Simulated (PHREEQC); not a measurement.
2.6 g of hydrous ferric oxide (600 m²/g; 0.2 weak and 0.005 strong sites per Fe, Dzombak-Morel constants, diffuse double layer) in 1 kg of water with 0.005 mol/kgw of an inert sodium salt and 5.4e-05 mol CdCl2 and 0.01 mol H3BO3, at 25 °C; the pH is set by adding NaOH or the inert anion's acid. Oxygen alone is held at its pressure in air (log pO2 = -0.68). No CO2 enters from the air. No solid was allowed to form.

All values are PHREEQC results (ion-association model, wateq4f.dat), not measurements.

```tsv
pH	Cd sorbed (%)	B sorbed (%)	surface charge σ (C/m²)	surface potential ψ (mV)
4	0.1	1.1	0.195	190
4.5	0.6	1.4	0.139	174
5	4.5	1.6	(withheld)	156
5.5	24.8	1.7	0.062	136
6	68.4	1.7	0.039	114
6.5	94.1	1.8	0.023	89
7	99.3	1.8	0.013	63
7.5	99.9	1.7	0.006	35
8	100.0	1.7	(withheld)	7
8.5	100.0	1.5	-0.004	-21
9	100.0	1.1	-0.012	-48
9.5	100.0	0.6	-0.025	-74
10	100.0	0.2	-0.045	-97
10.5	100.0	0.1	-0.073	-119
11	100.0	0.0	-0.112	(withheld)
11.5	100.0	0.0	-0.166	-154
12	100.0	0.0	-0.240	-164
```

**Question.** What belongs in the gaps?

**Answer.** 
- 5, surface charge σ (C/m²): 0.095
- 8, surface charge σ (C/m²): 0.001
- 11, surface potential ψ (mV): -138
